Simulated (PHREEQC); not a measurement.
Solution (14 °C): 0.69 mol MgCl2 and 0.00275 mol Na2B4O7 per kg of water. Closed to the air; pH follows from the charge balance.

Equilibrium calculation in PHREEQC: Pitzer model, pitzer.dat.

Q: Give the saturation index SI = log(IAP/K) of Halite (NaCl), Bischofite (MgCl2:6H2O), before anything precipitates. Which could form?

A: Halite -3.97; Bischofite -5.57. All of them are undersaturated. (pH 8.02.)

In brines, pH and single-ion activities rest on the MacInnes convention. Constants without temperature data keep their 25 °C values here.

A positive SI says that a solid can form, not how fast.
